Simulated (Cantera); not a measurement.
Standard-state values (1 bar) from the NASA 1993 polynomials, evaluated with Cantera. Values are per mole of reaction as written; species without (g) are pure solids or liquids, kept so even where they would boil at 1 bar. VN, VO: taken at fixed stoichiometry.

5 VO + 3 N(g) = 3 VN + V2O5, with ΔH° = -1461.3 kJ and ΔS° = -413.1 J/K at 300 K.

How far is the shortcut ΔG° ≈ ΔH°(300 K) − T·ΔS°(300 K) from the full temperature-dependent value at 1748, 1848, 1948, 2048, 2148, 2248 K?


| T (K) | shortcut (kJ) | full (kJ) | difference (kJ) | difference in log10 K | condensed phases |
|---|---|---|---|---|---|
| 1748 | -739.2 | -754.6 | 15.4 | -0.46 | VO(s), VN(s), V2O5(l) |
| 1848 | -697.8 | -715.6 | 17.7 | -0.50 | VO(s), VN(s), V2O5(l) |
| 1948 | -656.5 | -676.3 | 19.8 | -0.53 | VO(s), VN(s), V2O5(l) |
| 2048 | -615.2 | -636.7 | 21.5 | -0.55 | VO(s), VN(s), V2O5(l) |
| 2148 | -573.9 | -585.8 | 11.9 | -0.29 | VO(l), VN(s), V2O5(l) |
| 2248 | -532.6 | -532.9 | 0.3 | -0.01 | VO(l), VN(s), V2O5(l) |
The shortcut ignores heat capacities and the phase changes listed.
